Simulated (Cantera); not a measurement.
Cantera with NASA thermochemical tables; ideal gases at 1 bar, condensed phases pure. Values are per mole of reaction as written; species without (g) are pure solids or liquids, kept so even where they would boil at 1 bar.

Problem. Between 300 and 1725 K, where is each reaction favourable under standard conditions?
- Cr + NO₂(g) → O₂(g) + CrN
- Cr + O₃(g) → CrO₃(g)
- Cr₂O₃ + 3 O(g) → 2 CrO₃(g)

Solution. 
- Cr + NO₂(g) → O₂(g) + CrN: ΔG° is -145 kJ at 300 K and -130 kJ at 1725 K; it stays negative (K > 1). ΔH° is -147 kJ and ΔS° -10 J/K at 1725 K.
- Cr + O₃(g) → CrO₃(g): ΔG° is -436 kJ at 300 K and -430 kJ at 1725 K; it stays negative (K > 1). ΔH° is -451 kJ and ΔS° -12 J/K at 1725 K.
- Cr₂O₃ + 3 O(g) → 2 CrO₃(g): ΔG° is -189 kJ at 300 K and -75 kJ at 1725 K; it stays negative (K > 1). ΔH° is -250 kJ and ΔS° -102 J/K at 1725 K.
